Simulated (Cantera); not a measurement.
Source: NASA polynomial tables (part measured, part estimated), evaluated in Cantera. Values are per mole of reaction as written; species without (g) are pure solids or liquids, kept so even where they would boil at 1 bar.

Q: Between 300 and 748 K, where is each reaction favourable under standard conditions?
- 2 NH₃(g) + H₂(g) + 2 Cl(g) ⇌ 2 NH₄Cl
- N(g) + 2 H₂(g) + Cl(g) ⇌ NH₄Cl

A: 
- 2 NH₃(g) + H₂(g) + 2 Cl(g) ⇌ 2 NH₄Cl: ΔG° is -583 kJ at 300 K and -303 kJ at 748 K; it stays negative (K > 1). ΔH° is -753 kJ and ΔS° -601 J/K at 748 K.
- N(g) + 2 H₂(g) + Cl(g) ⇌ NH₄Cl: ΔG° is -763 kJ at 300 K and -547 kJ at 748 K; it stays negative (K > 1). ΔH° is -905 kJ and ΔS° -478 J/K at 748 K.
